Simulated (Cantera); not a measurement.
Cantera with NASA thermochemical tables; ideal gases at 1 bar, condensed phases pure. Values are per mole of reaction as written; species without (g) are pure solids or liquids, kept so even where they would boil at 1 bar. NbO: taken at fixed stoichiometry.

3 H₂O(g) + 4 NbO + N₂O(g) = 2 NH₃(g) + 4 NbO₂

| T (K) | ΔH° (kJ) | ΔS° (J/K) | ΔG° (kJ) | log10 K | condensed phases |
|---|---|---|---|---|---|
| 1998 | ___ | ___ | ___ | ___ | NbO(s), NbO₂(s) |
| 2073 | ___ | ___ | ___ | ___ | NbO(s), NbO₂(s) |
| 2148 | -862.1 | -283.2 | -253.9 | 6.17 | NbO(s), NbO₂(s) |
| 2223 | -832.5 | -267.1 | -238.8 | 5.61 | NbO(l), NbO₂(l) |
| 2298 | -828.6 | -265.3 | -218.8 | 4.97 | NbO(l), NbO₂(l) |
| 2373 | -824.7 | -263.7 | -199.0 | 4.38 | NbO(l), NbO₂(l) |
| 2448 | -820.8 | -262.0 | -179.3 | 3.83 | NbO(l), NbO₂(l) |

**Question.** Complete the blanks.

**Answer.** 
- 1998, ΔH° (kJ): -864.3
- 1998, ΔS° (J/K): -284.2
- 1998, ΔG° (kJ): -296.4
- 1998, log10 K: 7.75
- 2073, ΔH° (kJ): -863.1
- 2073, ΔS° (J/K): -283.6
- 2073, ΔG° (kJ): -275.1
- 2073, log10 K: 6.93
